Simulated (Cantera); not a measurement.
Input: 1 mol CCl4, 0.77 mol H2, held at 1648 K and 0.640 bar.

Method: chemical equilibrium by Gibbs-energy minimisation in Cantera with the NASA 1993 tables (ideal gas, pure condensed phases). Candidate condensed phases: C, C6H6, C7H8, C8H18; 91 gas species. The numbers say what is thermodynamically allowed, not how fast it happens.

Base state: HCl 0.526, Cl2 0.365, Cl 0.109, C2Cl2 1.56e-5 (mole fractions); condensed: C(graphite).

Question: What changes in the equilibrium state with this change: temperature from 1648 K to 2550 K?

Answer: 
```
species            before     after
----------------  -------  --------
Cl                  0.109     0.594
HCl                 0.526     0.389
Cl2                 0.365    0.0152
H                 4.67e-8  0.000700
C2HCl             3.30e-8   6.42e-5
H2                1.76e-7  0.000323
CCl2              9.81e-7   2.08e-5
C(graphite), mol    1.000     0.998
```
